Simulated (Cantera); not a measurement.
Reactions in the system H-Hg-N-O

Source: NASA polynomial tables (part measured, part estimated), evaluated in Cantera. Values are per mole of reaction as written; species without (g) are pure solids or liquids, kept so even where they would boil at 1 bar.

2 NH3(g) + HgO = 6 H(g) + N2O(g) + Hg

| T (K) | ΔH° (kJ) | ΔS° (J/K) | ΔG° (kJ) | log10 K |
|---|---|---|---|---|
| 623 | 1593.4 | 577.5 | 1233.6 | -103.43 |
| 673 | 1596.0 | 581.6 | 1204.6 | -93.50 |
| 723 | 1598.5 | 585.1 | 1175.5 | -84.92 |
| 773 | 1600.9 | 588.3 | 1146.1 | -77.45 |
